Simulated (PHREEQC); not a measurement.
Part of a PHREEQC output (ion-association model, wateq4f.dat) (species under 1e-09 mol/kgw left out):

```
Initial solution 1.

-----------------------------Solution composition------------------------------

	Elements           Molality       Moles

	B                 2.100e-03   2.100e-03
	N(-3)             1.100e-03   1.100e-03

----------------------------Description of solution----------------------------

                                       pH  =   8.685      Charge balance
                                       pe  =   4.000
                        Activity of water  =   1.000
                 Ionic strength (mol/kgw)  =   6.000e-04
                       Mass of water (kg)  =   1.000e+00
                 Total alkalinity (eq/kg)  =   1.100e-03
                       Temperature (°C)  =  42.00
                  Electrical balance (eq)  =  -5.346e-18
 Percent error, 100*(Cat-|An|)/(Cat+|An|)  =  -0.00
                               Iterations  =   8
                                  Total H  = 1.110221e+02
                                  Total O  = 5.551253e+01

----------------------------Distribution of species----------------------------

                                               Log       Log       Log    mole V
   Species          Molality    Activity  Molality  Activity     Gamma  cm³/mol

   OH-             1.624e-05   1.577e-05    -4.790    -4.802    -0.013     (0)
   H+              2.122e-09   2.064e-09    -8.673    -8.685    -0.012      0.00
   H2O             5.551e+01   9.999e-01     1.744    -0.000     0.000     18.17
B             2.100e-03
   H3BO3           1.516e-03   1.516e-03    -2.819    -2.819     0.000     (0)
   H2BO3-          5.838e-04   5.670e-04    -3.234    -3.246    -0.013     (0)
N(-3)         1.100e-03
   NH4+            6.000e-04   5.830e-04    -3.222    -3.234    -0.012     (0)
   NH3             5.000e-04   5.000e-04    -3.301    -3.301     0.000     (0)

------------------------------Saturation indices-------------------------------

  Phase               SI** log IAP   log K(315 K,   1 atm)

  H2(g)           -25.37    -28.59   -3.22  H2
  H2O(g)           -1.09     -0.00    1.09  H2O
  NH3(g)           -4.75     -3.30    1.45  NH3
  O2(g)           -27.01    -30.01   -2.99  O2

**For a gas, SI = log10(fugacity). Fugacity = pressure * phi / 1 atm.
  For ideal gases, phi = 1.
```

**Question.** What share of the B does its main species hold, and what mean charge does dissolved B carry?

**Answer.** H3BO3 holds 72 % of the B; over all its species the charge per B is -0.28.

Precipitation was switched off in this run. At this temperature some constants are extrapolated from 25 °C, and those without enthalpy data are left unchanged. Rows of some solids may be left out of the saturation table. The pe isn't typed and stays at its default of 4, so the indices of metals, sulfur and redox gases mean little. Solids whose constants lack an enthalpy keep their 25 °C log K in the table.
